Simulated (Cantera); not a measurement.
Input (Python, Cantera):

```python
import numpy as np
import cantera as ct

gas = ct.Solution("gri30.yaml")
gas.TPX = 623, 120000, {'C2H4': 1, 'O2': 2.31, 'N2': 7.62}
flame = ct.FreeFlame(gas, width=0.035)
flame.set_refine_criteria(ratio=3, slope=0.08, curve=0.16)
flame.transport_model = "mixture-averaged"
flame.solve(loglevel=0, auto=True)
flame.transport_model = "multicomponent"
flame.soret_enabled = True
flame.solve(loglevel=0, refine_grid=True)
z, T = flame.grid, flame.T
thick = (T[-1] - T[0]) / np.gradient(T, z).max()
show = ['C2H4', 'O2', 'C2H', 'H2O2', 'CH2CO', 'CH3']
print(f"laminar burning velocity  {flame.velocity[0] * 100:.3f} cm/s")
print(f"burnt temperature         {T[-1]:.1f} K")
print(f"thermal thickness         {thick * 1e3:.4f} mm")
print(f"grid points               {len(z)}")
z0 = z[flame.heat_release_rate.argmax()]
print(f"{'z/mm':>9s}{'T/K':>9s}{'u/(m/s)':>9s}" + "".join(f"{s:>11s}" for s in show))
rows = []
for k in (-3, -2, -1.5, -1, -0.5, -0.25, 0, 0.25, 0.5, 1, 2, 4, 8):
    zz = z0 + k * thick
    rows.append([k * thick, np.interp(zz, z, T), np.interp(zz, z, flame.velocity),
                 *(np.interp(zz, z, flame.X[gas.species_index(s)]) for s in show)])
    print(f"{rows[-1][0] * 1e3:9.3f}{rows[-1][1]:9.1f}{rows[-1][2]:9.3f}" + "".join(f"{x:11.3e}" for x in rows[-1][3:]))
```

It prints:

```
laminar burning velocity  324.360 cm/s
burnt temperature         2602.3 K
thermal thickness         0.1699 mm
grid points               156
     z/mm      T/K  u/(m/s)       C2H4         O2        C2H       H2O2      CH2CO        CH3
   -0.510    623.0    3.244  9.147e-02  2.113e-01  6.615e-18  4.689e-09  6.462e-10  3.241e-09
   -0.340    623.1    3.247  9.140e-02  2.111e-01  8.689e-17  1.090e-07  2.620e-08  6.614e-08
   -0.255    624.3    3.258  9.126e-02  2.107e-01  3.525e-17  1.010e-06  4.072e-07  4.872e-07
   -0.170    635.0    3.326  9.076e-02  2.092e-01  1.103e-15  8.843e-06  6.930e-06  3.571e-06
   -0.085    887.5    4.739  7.938e-02  1.859e-01  4.682e-10  1.133e-04  6.952e-04  3.081e-04
   -0.042   1334.6    7.323  5.085e-02  1.399e-01  3.962e-07  1.149e-04  3.745e-03  1.331e-03
    0.000   1787.9   10.105  1.724e-02  8.707e-02  1.332e-05  6.593e-06  4.612e-03  2.004e-03
    0.042   2091.5   12.022  2.496e-03  4.885e-02  3.830e-05  1.111e-06  1.789e-03  1.220e-03
    0.085   2229.4   12.871  1.622e-04  2.783e-02  1.882e-05  3.025e-07  3.479e-04  3.544e-04
    0.170   2288.6   13.172  1.951e-07  1.352e-02  3.403e-07  1.393e-07  4.741e-06  7.333e-06
    0.340   2321.4   13.287  2.354e-12  9.122e-03  1.039e-10  1.189e-07  1.674e-09  3.322e-09
    0.680   2360.8   13.462  2.621e-16  7.736e-03  5.854e-15  1.058e-07  9.792e-14  2.933e-13
    1.360   2414.6   13.715 -4.126e-17  6.494e-03 -9.617e-18  9.326e-08  4.825e-17  7.561e-14
```

Cantera simulation using GRI-Mech 3.0 (53 species, 325 reactions); the numbers are that mechanism's predictions, not measurements. GRI-Mech 3.0 was tuned for natural gas; its chemistry of ethylene as a main component is partial and can be far from experiment. Burning velocities carry a grid error of a few per cent, more on coarse grids.
